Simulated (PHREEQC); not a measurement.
A solution holds 0.00043 mol/kgw CaSO4, 0.03 mol/kgw Na2HPO4 and 0.000445 mol/kgw NaCl, at 25 °C. Closed to the air; pH follows from the charge balance.

Equilibrium calculation in PHREEQC: ion-association model, wateq4f.dat.

### Question
Give the saturation index SI = log(IAP/K) of Gypsum (CaSO4:2H2O), Hydroxyapatite (Ca5(PO4)3OH), Mirabilite (Na2SO4:10H2O), before anything precipitates. Which could form?

### Answer
Gypsum -3.95; Hydroxyapatite +9.51; Mirabilite -5.38. Supersaturated: Hydroxyapatite. (pH 8.87.)

H3PO4, which wateq4f.dat lacks, is added to it with the constant of phreeqc.dat.
